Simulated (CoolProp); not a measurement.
A single-stage vapour-compression cycle with isopentane: evaporating at 253.15 K (dew point), condensing at 323.15 K (bubble point), superheat 8 K, subcooling 5 K, compressor efficiency 0.8, no pressure losses. Each further row changes one setting.

Computed with CoolProp (reference Helmholtz-energy equation of state, Lemmon 2006). It is a short technical equation, of lower accuracy than the large ones.

```
case                              cooling COP  pressure ratio  discharge temperature (K)  refrigerating effect (kJ/kg)  volumetric capacity (kJ/m³)
--------------------------------  -----------  --------------  -------------------------  ----------------------------  ---------------------------
as stated                                   …            15.3                      333.0                           245                          110
evaporating temperature 258.15 K         2.50            11.9                      331.7                             …                          144
condensing temperature 318.15 K             …               …                          …                           257                          116
subcooling 10 K                             …            15.3                      333.0                           257                          116
superheat 18 K                           2.27            15.3                      343.1                           260                            …
compressor efficiency 0.7                   …            15.3                      341.3                           245                          110
```

Question: Fill in the missing entries.

Answer: 
- as stated, cooling COP: 2.22
- evaporating temperature 258.15 K, refrigerating effect (kJ/kg): 252
- condensing temperature 318.15 K, cooling COP: 2.47
- condensing temperature 318.15 K, pressure ratio: 13.2
- condensing temperature 318.15 K, discharge temperature (K): 328.9
- subcooling 10 K, cooling COP: 2.32
- superheat 18 K, volumetric capacity (kJ/m³): 113
- compressor efficiency 0.7, cooling COP: 1.94
